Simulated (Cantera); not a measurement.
Charge: 1 mol CHF3, held at 3102 °C and 0.0100 bar.

Method: chemical equilibrium by Gibbs-energy minimisation in Cantera with the NASA 1993 tables (ideal gas, pure condensed phases). Candidate condensed phases: C, C6H6, C7H8, C8H18; 95 gas species. Rates play no part.

Base state: F 0.572, HF 0.196, H 0.0753, C3 0.0493, CF 0.0470, C 0.0431, C2 0.0150, CF2 0.00136 (mole fractions); condensed: gas only.

Q: What changes in the equilibrium state with this change: temperature from 3102 °C to 2125 °C?

A: 
```csv
species,before,after
HF,0.196,0.431
F,0.572,0.310
CF2,0.00136,0.230
CF4,<1e-9,0.0179
C2,0.0150,8.59e-7
C,0.0431,3.86e-6
C3,0.0493,9.50e-6
H,0.0753,5.47e-5
CF,0.0470,0.00730
C4,0.000156,3.85e-9
C2H,0.000435,2.17e-8
"C(graphite), mol",0,0.398
```
Gases not in the tables: C2F6 and larger saturated fluorocarbons.
